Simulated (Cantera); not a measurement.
Charge: 1 mol Si(CH₃)₄, 0.18 mol C₂H₂, a varied amount of H₂, held at 940 Pa.

Cantera equilibrium calculation (NASA polynomials, part measured and part estimated; ideal gas, pure solids and liquids). Candidate condensed phases: C, C₆H₆, C₇H₈, C₈H₁₈, Si, SiC; 87 gas species. Kinetics and transport are ignored.

Q: What condenses at these points (T in °C, n(H₂) in mol): (1950, 550); (2100, 380); (1050, 300); (1650, 210); (2100, 210)?

A: 
```tsv
T (°C)	n(H₂) in mol	condensed phases	Si condensed (%)
1950	550	C	0.0
2100	380	gas only	0.0
1050	300	C + SiC	100.0
1650	210	C + SiC	98.1
2100	210	C	0.0
```
